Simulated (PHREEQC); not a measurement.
Model water analysis in mmol/kgw, 60 °C, pH 6.3, pe 1.3:

```csv
constituent,mmol/kgw
Na,134
K,6.51
Ca,7
Mg,49.7
Cl,240
S(6),10.9
Alkalinity (meq/kgw),0.876
Fe(2),3.43
N(-3),0.996
Ba,0.02
Mn(2),0.208
Li,3.44
Si,0.819
```

Valence states are taken as typed.

Computed with PHREEQC (ion-association model, wateq4f.dat).

No solid was allowed to form.

Problem. What ionic strength, activity of water, charge-balance error does the model give?

Solution. ionic strength 0.308 mol/kgw; activity of water 0.992; charge-balance error 0.6 %.

Problem. In which forms is Ca present?

Solution. Ca+2 94 %, CaSO4 5.5 % of the Ca.

Examples of supersaturated solids here: Barite, Siderite. Others may be too. At this temperature some constants are extrapolated from 25 °C, and those without enthalpy data are left unchanged.
